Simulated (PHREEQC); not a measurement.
PHREEQC input (ion-association model, phreeqc.dat):

```
SOLUTION 1
  temp 25
  units mmol/kgw
  pH 3.5
  pe 8.6
  Na 4.5
  K 8.74e-05
  Ca 1.14
  Mg 0.287
  Cl 1.35
  S(6) 2.14
  B 0.000765
END
```

Output:

```
Initial solution 1.

-----------------------------Solution composition------------------------------

	Elements           Molality       Moles

	B                 7.650e-07   7.650e-07
	Ca                1.140e-03   1.140e-03
	Cl                1.350e-03   1.350e-03
	K                 8.740e-08   8.740e-08
	Mg                2.870e-04   2.870e-04
	Na                4.500e-03   4.500e-03
	S(6)              2.140e-03   2.140e-03

----------------------------Description of solution----------------------------

                                       pH  =   3.500
                                       pe  =   8.600
    Specific Conductance (µS/cm,  25°C)  = 806
                        Density (g/cm³)  =   0.99743
                               Volume (L)  =   1.00299
                        Activity of water  =   1.000
                 Ionic strength (mol/kgw)  =   9.315e-03
                       Mass of water (kg)  =   1.000e+00
                 Total alkalinity (eq/kg)  =  -3.887e-04
                       Temperature (°C)  =  25.00
                  Electrical balance (eq)  =   2.113e-03
 Percent error, 100*(Cat-|An|)/(Cat+|An|)  =  16.99
                               Iterations  =   4
                                  Total H  = 1.110128e+02
                                  Total O  = 5.551478e+01

----------------------------Distribution of species----------------------------

                                               Log       Log       Log    mole V
   Species          Molality    Activity  Molality  Activity     Gamma  cm³/mol

   H+              3.454e-04   3.162e-04    -3.462    -3.500    -0.038      0.00
   OH-             3.544e-11   3.200e-11   -10.451   -10.495    -0.044     -4.04
   H2O             5.551e+01   9.998e-01     1.744    -0.000     0.000     18.07
B             7.650e-07
   H3BO3           7.650e-07   7.666e-07    -6.116    -6.115     0.001     39.23
   H2BO3-          1.542e-12   1.395e-12   -11.812   -11.855    -0.043     (0)
Ca            1.140e-03
   Ca+2            9.892e-04   6.712e-04    -3.005    -3.173    -0.168    -17.94
   CaSO4           1.505e-04   1.508e-04    -3.823    -3.822     0.001      7.50
   CaHSO4+         3.464e-07   3.134e-07    -6.460    -6.504    -0.043     (0)
   CaOH+           3.893e-13   3.522e-13   -12.410   -12.453    -0.043     (0)
Cl            1.350e-03
   Cl-             1.350e-03   1.220e-03    -2.870    -2.914    -0.044     18.14
H(0)          8.915e-28
   H2              4.457e-28   4.467e-28   -27.351   -27.350     0.001     28.61
K             8.740e-08
   K+              8.663e-08   7.826e-08    -7.062    -7.106    -0.044      9.07
   KSO4-           7.652e-10   6.946e-10    -9.116    -9.158    -0.042     34.17
Mg            2.870e-04
   Mg+2            2.388e-04   1.630e-04    -3.622    -3.788    -0.166    -21.62
   MgSO4           4.817e-05   4.828e-05    -4.317    -4.316     0.001      5.84
   MgOH+           2.056e-12   1.872e-12   -11.687   -11.728    -0.041     (0)
Na            4.500e-03
   Na+             4.472e-03   4.052e-03    -2.350    -2.392    -0.043     -1.38
   NaSO4-          2.826e-05   2.565e-05    -4.549    -4.591    -0.042     14.30
   NaOH            1.294e-23   1.297e-23   -22.888   -22.887     0.001     (0)
O(0)          4.168e-38
   O2              2.084e-38   2.089e-38   -37.681   -37.680     0.001     30.40
S(6)          2.140e-03
   SO4-2           1.870e-03   1.263e-03    -2.728    -2.899    -0.170     14.76
   CaSO4           1.505e-04   1.508e-04    -3.823    -3.822     0.001      7.50
   MgSO4           4.817e-05   4.828e-05    -4.317    -4.316     0.001      5.84
   HSO4-           4.293e-05   3.884e-05    -4.367    -4.411    -0.043     40.34
   NaSO4-          2.826e-05   2.565e-05    -4.549    -4.591    -0.042     14.30
   CaHSO4+         3.464e-07   3.134e-07    -6.460    -6.504    -0.043     (0)
   KSO4-           7.652e-10   6.946e-10    -9.116    -9.158    -0.042     34.17

------------------------------Saturation indices-------------------------------

  Phase               SI** log IAP   log K(298 K,   1 atm)

  Gypsum           -1.49     -6.07   -4.58  CaSO4:2H2O
  H2(g)           -24.25    -27.35   -3.10  H2
  H2O(g)           -1.50     -0.00    1.50  H2O
  Halite           -6.88     -5.31    1.57  NaCl
  O2(g)           -34.79    -37.68   -2.89  O2
  Sylvite         -10.92    -10.02    0.90  KCl

**For a gas, SI = log10(fugacity). Fugacity = pressure * phi / 1 atm.
  For ideal gases, phi = 1.
```

This is a speciation only: nothing precipitates in the calculation. Rows of some solids may be left out of the saturation table.
